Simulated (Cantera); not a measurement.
What does this Cantera script print?

```python
import numpy as np
import cantera as ct

gas_names = [...]  # 113 gases of nasa_gas.yaml made of C, H, O, Ti
cond_names = """
    C(gr) C6H6(L) C7H8(L) C8H18(L),n-octa H2O(s) H2O(L) Ti(a) Ti(b) Ti(L) TiC(s) TiC(L) TiO(a) TiO(b)
    TiO(L) TiO2(ru) TiO2(L) Ti2O3(a) Ti2O3(b) Ti2O3(L) Ti3O5(a) Ti3O5(b) Ti3O5(L) Ti4O7(s) Ti4O7(L)
""".split()


# ... load() reads the species with a 1 bar reference pressure and builds the phases ...
atoms = {
    'Ti(OiPr)4': {'Ti': 1, 'C': 12, 'H': 28, 'O': 4},
    'H2O': {'H': 2, 'O': 1},
}
top_T = {'C(gr)': 4500}  # K; cautious upper limits of use, not melting points


# ... equilibrate(T, P, feed) seeds the gas with the atoms and calls Mixture.equilibrate('TP', solver="vcs", rtol=1e-11, max_steps=5000) ...
results = []
feed = {'Ti(OiPr)4': 1, 'H2O': 0.31}  # mol
P = 12000  # Pa
for T in [1023, 1073, 1123, 1173, 1223, 1273, 1323, 1373, 1423, 1473, 1523, 1573, 1623]:
    mix = equilibrate(T, P, feed)
    results.append((T, P, feed, dict(zip(mix.species_names, mix.species_moles))))
    x = sorted(zip(gas.X, gas.species_names), reverse=True)
    print(f"T = {T:g} K  P = {P:g} Pa  gas = {mix.phase_moles(0):.4g} mol")
    print("   x: " + "  ".join(f"{s} {v:.3e}" for v, s in x if v > 1e-05))
    print("   condensed (mol): " + ("  ".join(f"{mix.phase(i).name} {mix.phase_moles(i):.4g}"
          for i in range(1, mix.n_phases) if mix.phase_moles(i) > 1e-12) or "none"))
```

Output:

```
T = 1023 K  P = 12000 Pa  gas = 16.44 mol
   x: H2 8.537e-01  CO 1.352e-01  CH4 6.561e-03  H2O 3.790e-03  CO2 7.844e-04
   condensed (mol): C(gr) 9.657  TiO2(ru) 1
T = 1073 K  P = 12000 Pa  gas = 16.52 mol
   x: H2 8.564e-01  CO 1.374e-01  CH4 4.044e-03  H2O 1.835e-03  CO2 3.189e-04
   condensed (mol): C(gr) 9.659  TiO2(ru) 1
T = 1123 K  P = 12000 Pa  gas = 16.56 mol
   x: H2 8.580e-01  CO 1.383e-01  CH4 2.593e-03  H2O 9.396e-04  CO2 1.386e-04
   condensed (mol): C(gr) 9.665  TiO2(ru) 1
T = 1173 K  P = 12000 Pa  gas = 16.83 mol
   x: H2 8.463e-01  CO 1.514e-01  CH4 1.672e-03  H2O 5.458e-04  CO2 7.673e-05
   condensed (mol): C(gr) 9.422  Ti4O7(s) 0.25
T = 1223 K  P = 12000 Pa  gas = 16.84 mol
   x: H2 8.469e-01  CO 1.516e-01  CH4 1.147e-03  H2O 3.095e-04  CO2 3.794e-05
   condensed (mol): C(gr) 9.427  Ti4O7(s) 0.25
T = 1273 K  P = 12000 Pa  gas = 16.94 mol
   x: H2 8.431e-01  CO 1.558e-01  CH4 8.013e-04  H2O 1.876e-04  CO2 2.095e-05
   condensed (mol): C(gr) 9.347  Ti3O5(b) 0.3333
T = 1323 K  P = 12000 Pa  gas = 16.94 mol
   x: H2 8.434e-01  CO 1.559e-01  CH4 5.802e-04  H2O 1.157e-04  CO2 1.152e-05
   condensed (mol): C(gr) 9.349  Ti3O5(b) 0.3333
T = 1373 K  P = 12000 Pa  gas = 18.61 mol
   x: H2 7.681e-01  CO 2.315e-01  CH4 3.564e-04  H2O 9.987e-05  CO2 1.461e-05
   condensed (mol): C(gr) 6.685  TiC(s) 1
T = 1423 K  P = 12000 Pa  gas = 18.61 mol
   x: H2 7.682e-01  CO 2.315e-01  CH4 2.697e-04  H2O 6.586e-05  H 1.681e-05
   condensed (mol): C(gr) 6.686  TiC(s) 1
T = 1473 K  P = 12000 Pa  gas = 18.62 mol
   x: H2 7.682e-01  CO 2.315e-01  CH4 2.079e-04  H2O 4.469e-05  H 3.201e-05
   condensed (mol): C(gr) 6.687  TiC(s) 1
T = 1523 K  P = 12000 Pa  gas = 18.62 mol
   x: H2 7.683e-01  CO 2.315e-01  CH4 1.631e-04  H 5.848e-05  H2O 3.113e-05
   condensed (mol): C(gr) 6.687  TiC(s) 1
T = 1573 K  P = 12000 Pa  gas = 18.62 mol
   x: H2 7.683e-01  CO 2.315e-01  CH4 1.299e-04  H 1.029e-04  H2O 2.219e-05  C2H2,acetylene 1.586e-05
   condensed (mol): C(gr) 6.687  TiC(s) 1
T = 1623 K  P = 12000 Pa  gas = 18.62 mol
   x: H2 7.682e-01  CO 2.315e-01  H 1.749e-04  CH4 1.050e-04  C2H2,acetylene 2.677e-05  H2O 1.616e-05
   condensed (mol): C(gr) 6.687  TiC(s) 1
```

Cantera equilibrium calculation (NASA polynomials, part measured and part estimated; ideal gas, pure solids and liquids). The feed counts by its element totals alone. TiC: taken at fixed stoichiometry. Condensed phases not in the tables: Magnéli phases beyond Ti4O7.
